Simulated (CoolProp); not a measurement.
The fluid at 194.95 K and 0.0204 MPa expands adiabatically to 0.00842 MPa with isentropic efficiency 0.8. The same conditions are run with several fluids, on thermodynamics alone (safety and materials aside).

Values from CoolProp's reference Helmholtz-energy equation of state of each fluid (CH3F (R41): Lemmon 2006; ethylene: Smukala 2000; nitrogen: Span 2000; CHF3 (R23): Penoncello 2003; methane: Setzmann 1991).

```json
[
 {"fluid": "CH3F (R41)", "work (kJ/kg)": "30.1", "final temperature (K)": "164.5", "final density (kg/m³)": "0.211"},
 {"fluid": "ethylene", "work (kJ/kg)": "36.7", "final temperature (K)": "164.9", "final density (kg/m³)": "0.173"},
 {"fluid": "nitrogen", "work (kJ/kg)": "36.2", "final temperature (K)": "160.1", "final density (kg/m³)": "0.177"},
 {"fluid": "CHF3 (R23)", "work (kJ/kg)": "14.9", "final temperature (K)": "168.5", "final density (kg/m³)": "0.423"},
 {"fluid": "methane", "work (kJ/kg)": "64.1", "final temperature (K)": "164.1", "final density (kg/m³)": "0.0991"}
]
```
